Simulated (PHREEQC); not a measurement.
Make-up at 25 °C: 0.0063 mol/kgw CsI. Closed to the air; pH follows from the charge balance.

Computed with PHREEQC (ion-association model, wateq4f.dat).

Each row changes one thing in this solution. This is a speciation only: nothing precipitates in the calculation.

```csv
case,pH,ionic strength (mol/kgw)
as made,7.00,0.00630
0.0099 mol/kgw KHSO4 added,2.20,0.0302
CsI from 0.0063 to 0.063 mol/kgw,6.99,0.0630
CsI from 0.0063 to 0.0126 mol/kgw,7.00,0.0126
temperature from 25 to 90 °C,6.21,0.00630
0.002 mol/kgw H3BO3 added,5.96,0.00630
CsI from 0.0063 to 0.00126 mol/kgw,7.00,0.00126
0.0039 mol/kgw CsOH added,11.54,0.0102
CsI replaced by KI at the same molality,7.00,0.00630
```

At this temperature some constants are extrapolated from 25 °C, and those without enthalpy data are left unchanged.
